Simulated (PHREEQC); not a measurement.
2.7 mol of Pyrite (FeS2) reacts with 1 kg of water holding 0.00011 mol/kgw H2SO4 and 0.00017 mol/kgw KCl at 25 °C by the database's rate law, with log area 1.9 (m² per mol), exponents 0.67, 0.5 (O2) and -0.11 (H+). O2 is buffered at 0.21 atm. No CO2 enters from the air. Nothing may precipitate in this run.

All values are PHREEQC results (ion-association model, phreeqc.dat), not measurements.

| time (s) | pH | dissolved Fe (mol/kgw) | dissolved S (mol/kgw) |
|---|---|---|---|
| 187500 | 2.26 | 0.00798 | 0.0161 |
| 562500 | 1.94 | 0.0220 | 0.0441 |
| 937500 | 1.80 | 0.0352 | 0.0704 |
| 1310000 | ? | 0.0479 | 0.0958 |
| 1690000 | ? | 0.0603 | 0.121 |
| 1880000 | ? | 0.0663 | 0.133 |
| 2250000 | ? | 0.0783 | 0.157 |
| 2620000 | ? | 0.0901 | 0.180 |
| 3000000 | 1.50 | 0.102 | 0.204 |

Question: Some entries are withheld; supply them.

Answer: 
- 1310000, pH: 1.71
- 1690000, pH: 1.64
- 1880000, pH: 1.61
- 2250000, pH: 1.57
- 2620000, pH: 1.53

Along this series the solution becomes supersaturated in solids that the run did not let form, among them Jarosite-K. Complexes and solids missing from the database can't appear.
